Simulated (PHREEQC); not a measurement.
PHREEQC input (ion-association model, phreeqc.dat):

```
SOLUTION 1
  temp 10
  units mmol/kgw
  pH 7 charge
  Br 3.5
  Cl 0.33
  Na 0.14
  Cu(2) 0.095
END
```

Output (species under 1e-08 mol/kgw left out):

```
Initial solution 1.

-----------------------------Solution composition------------------------------

	Elements           Molality       Moles

	Br                3.500e-03   3.500e-03
	Cl                3.300e-04   3.300e-04
	Cu(2)             9.500e-05   9.500e-05
	Na                1.400e-04   1.400e-04

----------------------------Description of solution----------------------------

                                       pH  =   2.482      Charge balance
                                       pe  =   4.000
    Specific Conductance (µS/cm,  10°C)  = 996
                        Density (g/cm³)  =   0.99992
                               Volume (L)  =   1.00039
                        Activity of water  =   1.000
                 Ionic strength (mol/kgw)  =   3.925e-03
                       Mass of water (kg)  =   1.000e+00
                 Total alkalinity (eq/kg)  =  -3.500e-03
                       Temperature (°C)  =  10.00
                  Electrical balance (eq)  =   2.088e-15
 Percent error, 100*(Cat-|An|)/(Cat+|An|)  =   0.00
                               Iterations  =  10
                                  Total H  = 1.110159e+02
                                  Total O  = 5.550622e+01

----------------------------Distribution of species----------------------------

                                               Log       Log       Log    mole V
   Species          Molality    Activity  Molality  Activity     Gamma  cm³/mol

   H+              3.500e-03   3.294e-03    -2.456    -2.482    -0.026      0.00
   H2O             5.551e+01   9.999e-01     1.744    -0.000     0.000     18.02
Br            3.500e-03
   Br-             3.500e-03   3.271e-03    -2.456    -2.485    -0.029     23.60
Cl            3.300e-04
   Cl-             3.300e-04   3.087e-04    -3.482    -3.510    -0.029     17.39
   CuCl+           3.012e-08   2.819e-08    -7.521    -7.550    -0.029      5.58
Cu(2)         9.500e-05
   Cu+2            9.497e-05   7.353e-05    -4.022    -4.134    -0.111    -26.48
   CuCl+           3.012e-08   2.819e-08    -7.521    -7.550    -0.029      5.58
Na            1.400e-04
   Na+             1.400e-04   1.311e-04    -3.854    -3.882    -0.028     -2.44

------------------------------Saturation indices-------------------------------

  Phase               SI** log IAP   log K(283 K,   1 atm)

  H2(g)           -12.99    -16.05   -3.05  H2
  H2O(g)           -1.91     -0.00    1.91  H2O
  Halite           -8.95     -7.39    1.56  NaCl
  O2(g)           -62.62    -65.38   -2.77  O2

**For a gas, SI = log10(fugacity). Fugacity = pressure * phi / 1 atm.
  For ideal gases, phi = 1.
```

This is a speciation only: nothing precipitates in the calculation. At this temperature some constants are extrapolated from 25 °C, and those without enthalpy data are left unchanged. Rows of some solids may be left out of the saturation table. The pe isn't typed and stays at its default of 4, so the indices of metals, sulfur and redox gases mean little. Solids whose constants lack an enthalpy keep their 25 °C log K in the table.
